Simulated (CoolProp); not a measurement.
The fluid at 298.15 K and 0.0289 MPa is compressed adiabatically to 0.208 MPa with isentropic efficiency 0.75. The same conditions are run with several fluids, on thermodynamics alone (safety and materials aside).

Values from CoolProp's reference Helmholtz-energy equation of state of each fluid (neopentane: Lemmon 2006; R13: Platzer 1990; R124: de Vries 1995; R1234ze(Z): Akasaka 2019). The equations of Platzer and Polt are older, rougher fits.

**Question.** Rank neopentane, R13, R124, R1234ze(Z) by work (kJ/kg), highest first.

**Answer.** neopentane (94.3), R13 (70.1), R1234ze(Z) (61.0), R124 (51.1)

```json
[
 {"fluid": "neopentane", "final temperature (K)": "352.7", "final density (kg/m³)": "5.35"},
 {"fluid": "R13", "final temperature (K)": "399.9", "final density (kg/m³)": "6.58"},
 {"fluid": "R124", "final temperature (K)": "366.3", "final density (kg/m³)": "9.57"},
 {"fluid": "R1234ze(Z)", "final temperature (K)": "369.7", "final density (kg/m³)": "8.01"}
]
```
